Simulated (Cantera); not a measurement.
## Carbothermic reduction: CuO + CO + H₂ + C + N₂

A closed system holds: 1 mol CuO, 5.8 mol CO, 1.1 mol H₂, 0.89 mol C, 0.0046 mol N₂, held at 7.50 Torr.

Cantera equilibrium calculation (NASA polynomials, part measured and part estimated; ideal gas, pure solids and liquids). Candidate condensed phases: C, C₆H₆, C₇H₈, C₈H₁₈, Cu, CuO, Cu(OH)₂, Cu₂O, H₂O; 139 gas species. Equilibrium is a limit: real reactors are often held back by kinetics, nucleation or transport.

| T (K) | x CO | x H₂ | x Cu | x H | x CO₂ | x H₂O | x OH | x O | n Cu(s) | n Cu(l) |
|---|---|---|---|---|---|---|---|---|---|---|
| 998 | 0.846 | 0.140 | 1.44e-9 | 8.04e-9 | 0.0127 | 0.00145 | <1e-12 | <1e-12 | 1.00 | 0 |
| 1198 | 0.847 | 0.139 | 1.16e-6 | 7.08e-7 | 0.0115 | 0.00258 | 1.04e-10 | <1e-12 | 1.000 | 0 |
| 1398 | 0.848 | 0.137 | 0.000130 | 1.75e-5 | 0.0104 | 0.00366 | 9.22e-9 | 1.07e-12 | 0 | 0.999 |
| 1598 | 0.845 | 0.136 | 0.00386 | 0.000196 | 0.00949 | 0.00457 | 2.57e-7 | 3.09e-10 | 0 | 0.970 |
| 1798 | 0.804 | 0.128 | 0.0529 | 0.00126 | 0.00831 | 0.00504 | 3.26e-6 | 2.49e-8 | 0 | 0.563 |
| 1998 | 0.751 | 0.117 | 0.113 | 0.00548 | 0.00727 | 0.00518 | 2.42e-5 | 8.30e-7 | 0 | 0 |
| 2198 | 0.747 | 0.109 | 0.113 | 0.0184 | 0.00691 | 0.00534 | 0.000125 | 1.47e-5 | 0 | 0 |
| 2398 | 0.736 | 0.0929 | 0.111 | 0.0480 | 0.00662 | 0.00494 | 0.000468 | 0.000162 | 0 | 0 |
| 2598 | 0.716 | 0.0658 | 0.108 | 0.0977 | 0.00593 | 0.00352 | 0.00121 | 0.00116 | 0 | 0 |
x: gas mole fraction; n: condensed amount in mol.

From 998 K to 1198 K the condensed part is Cu(s). From 1398 K to 1798 K the condensed part is Cu(l). From 1998 K to 2598 K nothing is condensed.
